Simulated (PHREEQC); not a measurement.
Part of a PHREEQC output (ion-association model, wateq4f.dat) (species under 1e-09 mol/kgw left out):

```
Initial solution 1.

-----------------------------Solution composition------------------------------

	Elements           Molality       Moles

	Cs                3.500e-02   3.500e-02
	F                 4.900e-02   4.900e-02
	S(6)              4.200e-02   4.200e-02

----------------------------Description of solution----------------------------

                                       pH  =   1.629      Charge balance
                                       pe  =   4.000
                        Activity of water  =   0.997
                 Ionic strength (mol/kgw)  =   8.277e-02
                       Mass of water (kg)  =   1.000e+00
                 Total alkalinity (eq/kg)  =  -9.800e-02
                       Temperature (°C)  =  25.00
                  Electrical balance (eq)  =  -6.492e-13
 Percent error, 100*(Cat-|An|)/(Cat+|An|)  =  -0.00
                               Iterations  =   8
                                  Total H  = 1.111104e+02
                                  Total O  = 5.567422e+01

----------------------------Distribution of species----------------------------

                                               Log       Log       Log    mole V
   Species          Molality    Activity  Molality  Activity     Gamma  cm³/mol

   H+              2.822e-02   2.351e-02    -1.549    -1.629    -0.079      0.00
   H2O             5.551e+01   9.975e-01     1.744    -0.001     0.000     18.07
Cs            3.500e-02
   Cs+             3.500e-02   2.772e-02    -1.456    -1.557    -0.101     (0)
F             4.900e-02
   HF              3.902e-02   3.977e-02    -1.409    -1.400     0.008     (0)
   H2F2            4.043e-03   4.121e-03    -2.393    -2.385     0.008     (0)
   F-              1.454e-03   1.128e-03    -2.838    -2.948    -0.110     (0)
   HF2-            2.218e-04   1.721e-04    -3.654    -3.764    -0.110     (0)
S(6)          4.200e-02
   HSO4-           2.245e-02   1.771e-02    -1.649    -1.752    -0.103     (0)
   SO4-2           1.955e-02   7.748e-03    -1.709    -2.111    -0.402     (0)

------------------------------Saturation indices-------------------------------

  Phase               SI** log IAP   log K(298 K,   1 atm)

  H2(g)           -11.26    -14.41   -3.15  H2
  H2O(g)           -1.51     -0.00    1.51  H2O
  O2(g)           -60.68    -63.57   -2.89  O2

**For a gas, SI = log10(fugacity). Fugacity = pressure * phi / 1 atm.
  For ideal gases, phi = 1.
```

Q: What share of the F does its main species hold, and what mean charge does dissolved F carry?

A: HF holds 80 % of the F; over all its species the charge per F is -0.03.

No solid was allowed to form. wateq4f.dat counts part of the HF as a dimer, H2F2, which phreeqc.dat doesn't know; its constant is uncertain. Rows of some solids may be left out of the saturation table. The pe isn't typed and stays at its default of 4, so the indices of metals, sulfur and redox gases mean little.
